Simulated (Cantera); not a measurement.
## Dilute partial oxidation

An isothermal, constant-pressure homogeneous reactor starts with 0.471 % C₂H₆, 1.37 % O₂, 98.2 % N₂, equivalence ratio 1.2, at 1325 K and 3080 Torr.

Computed with Cantera and GRI-Mech 3.0 (53 species, 325 reactions).

```
t (s)       x C₂H₆      x O₂     x N₂O    x H₂O     x NO₂
--------  --------  --------  --------  -------  --------
0.000800   3.78e-5   0.00655   2.82e-8  0.00695  1.63e-10
0.00180   4.83e-10   0.00103   1.50e-7   0.0127  1.63e-10
0.00404     <1e-12   3.98e-6   1.12e-8   0.0121  7.26e-12
0.00909     <1e-12   1.79e-7   2.17e-9   0.0118  1.40e-12
0.0204      <1e-12   1.95e-8   1.34e-9   0.0117    <1e-12
0.0460      <1e-12   2.89e-9   1.76e-9   0.0116    <1e-12
0.103       <1e-12  4.97e-10   2.19e-9   0.0116    <1e-12
0.232       <1e-12  9.24e-11   1.84e-9   0.0115    <1e-12
0.522       <1e-12  1.78e-11  9.93e-10   0.0115    <1e-12
1.17        <1e-12  3.52e-12  4.11e-10   0.0115    <1e-12
2.64        <1e-12    <1e-12  1.57e-10   0.0115    <1e-12
5.94        <1e-12    <1e-12  5.25e-11   0.0114    <1e-12
13.3        <1e-12    <1e-12  1.14e-11   0.0114    <1e-12
30.0        <1e-12    <1e-12  1.19e-12   0.0114    <1e-12
```
x: mole fraction; the columns are a selection and need not sum to one.

Equilibrium at this temperature and pressure: C₂H₆ <1e-12, O₂ <1e-12, N₂O <1e-12, H₂O 0.0114, NO₂ <1e-12 (gas phase only).
